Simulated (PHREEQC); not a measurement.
PHREEQC input (ion-association model, wateq4f.dat):

```
SOLUTION 1
  temp 25
  units mol/kgw
  pH 7 charge
  S(6) 0.024
  K 0.024
END
```

Output:

```
Initial solution 1.

-----------------------------Solution composition------------------------------

	Elements           Molality       Moles

	K                 2.400e-02   2.400e-02
	S(6)              2.400e-02   2.400e-02

----------------------------Description of solution----------------------------

                                       pH  =   1.902      Charge balance
                                       pe  =   4.000
                        Activity of water  =   0.999
                 Ionic strength (mol/kgw)  =   5.138e-02
                       Mass of water (kg)  =   1.000e+00
                 Total alkalinity (eq/kg)  =  -2.400e-02
                       Temperature (°C)  =  25.00
                  Electrical balance (eq)  =  -1.700e-12
 Percent error, 100*(Cat-|An|)/(Cat+|An|)  =  -0.00
                               Iterations  =   9
                                  Total H  = 1.110364e+02
                                  Total O  = 5.560222e+01

----------------------------Distribution of species----------------------------

                                               Log       Log       Log    mole V
   Species          Molality    Activity  Molality  Activity     Gamma  cm³/mol

   H+              1.468e-02   1.252e-02    -1.833    -1.902    -0.069      0.00
   OH-             9.866e-13   7.988e-13   -12.006   -12.098    -0.092     (0)
   H2O             5.551e+01   9.990e-01     1.744    -0.000     0.000     18.07
H(0)          2.193e-15
   H2              1.097e-15   1.110e-15   -14.960   -14.955     0.005     (0)
K             2.400e-02
   K+              2.301e-02   1.866e-02    -1.638    -1.729    -0.091     (0)
   KSO4-           9.941e-04   8.222e-04    -3.003    -3.085    -0.082     (0)
O(0)          0.000e+00
   O2              0.000e+00   0.000e+00   -62.476   -62.471     0.005     (0)
S(6)          2.400e-02
   SO4-2           1.369e-02   6.271e-03    -1.864    -2.203    -0.339     (0)
   HSO4-           9.317e-03   7.633e-03    -2.031    -2.117    -0.087     (0)
   KSO4-           9.941e-04   8.222e-04    -3.003    -3.085    -0.082     (0)

------------------------------Saturation indices-------------------------------

  Phase               SI** log IAP   log K(298 K,   1 atm)

  H2(g)           -11.80    -14.95   -3.15  H2
  H2O(g)           -1.51     -0.00    1.51  H2O
  O2(g)           -59.58    -62.47   -2.89  O2

**For a gas, SI = log10(fugacity). Fugacity = pressure * phi / 1 atm.
  For ideal gases, phi = 1.
```

No solid was allowed to form. Rows of some solids may be left out of the saturation table. The pe isn't typed and stays at its default of 4, so the indices of metals, sulfur and redox gases mean little.
